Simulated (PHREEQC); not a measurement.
Part of a PHREEQC output (ion-association model, phreeqc.dat) (species under 1e-09 mol/kgw left out):

```
Initial solution 1.

-----------------------------Solution composition------------------------------

	Elements           Molality       Moles

	C(4)              1.700e-01   1.700e-01
	Cl                7.300e-05   7.300e-05
	K                 1.700e-01   1.700e-01
	Na                1.490e-04   1.490e-04

----------------------------Description of solution----------------------------

                                       pH  =   7.965      Charge balance
                                       pe  =   4.000
    Specific Conductance (µS/cm,  86°C)  = 42292
                        Density (g/cm³)  =   0.97854
                               Volume (L)  =   1.03927
                        Activity of water  =   0.994
                 Ionic strength (mol/kgw)  =   1.730e-01
                       Mass of water (kg)  =   1.000e+00
                 Total alkalinity (eq/kg)  =   1.701e-01
                       Total CO2 (mol/kg)  =   1.700e-01
                       Temperature (°C)  =  86.00
                  Electrical balance (eq)  =  -1.342e-11
 Percent error, 100*(Cat-|An|)/(Cat+|An|)  =  -0.00
                               Iterations  =   6
                                  Total H  = 1.111767e+02
                                  Total O  = 5.601338e+01

----------------------------Distribution of species----------------------------

                                               Log       Log       Log    mole V
   Species          Molality    Activity  Molality  Activity     Gamma  cm³/mol

   OH-             4.444e-05   3.065e-05    -4.352    -4.514    -0.161     -4.12
   H+              1.383e-08   1.083e-08    -7.859    -7.965    -0.106      0.00
   H2O             5.551e+01   9.942e-01     1.744    -0.003     0.000     18.61
C(4)          1.700e-01
   HCO3-           1.642e-01   1.198e-01    -0.785    -0.921    -0.137     26.25
   CO3-2           2.891e-03   8.202e-04    -2.539    -3.086    -0.547     -8.19
   CO2             2.881e-03   2.999e-03    -2.540    -2.523     0.017     37.81
   NaCO3-          2.382e-05   1.725e-05    -4.623    -4.763    -0.140      0.24
   NaHCO3          4.271e-06   4.444e-06    -5.369    -5.352     0.017      1.80
   (CO2)2          6.600e-07   6.868e-07    -6.180    -6.163     0.017     75.63
Cl            7.300e-05
   Cl-             7.300e-05   5.092e-05    -4.137    -4.293    -0.156     17.68
K             1.700e-01
   K+              1.700e-01   1.180e-01    -0.770    -0.928    -0.159     10.43
Na            1.490e-04
   Na+             1.209e-04   8.784e-05    -3.918    -4.056    -0.139      0.65
   NaCO3-          2.382e-05   1.725e-05    -4.623    -4.763    -0.140      0.24
   NaHCO3          4.271e-06   4.444e-06    -5.369    -5.352     0.017      1.80

------------------------------Saturation indices-------------------------------

  Phase               SI** log IAP   log K(359 K,   1 atm)

  CO2(g)           -0.60     -2.52   -1.93  CO2
  H2(g)           -24.18    -27.30   -3.12  H2
  H2O(g)           -0.23     -0.00    0.23  H2O
  Halite           -9.96     -8.35    1.61  NaCl
  O2(g)           -18.33    -21.44   -3.11  O2
  Sylvite          -6.37     -5.22    1.15  KCl

**For a gas, SI = log10(fugacity). Fugacity = pressure * phi / 1 atm.
  For ideal gases, phi = 1.
```

Q: What share of the Na does its main species hold, and what mean charge does dissolved Na carry?

A: Na+ holds 81 % of the Na; over all its species the charge per Na is 0.65.

This is a speciation only: nothing precipitates in the calculation. Complexes and solids missing from the database can't appear. At this temperature some constants are extrapolated from 25 °C, and those without enthalpy data are left unchanged. Rows of some solids may be left out of the saturation table. The pe isn't typed and stays at its default of 4, so the indices of metals, sulfur and redox gases mean little. Solids whose constants lack an enthalpy keep their 25 °C log K in the table.
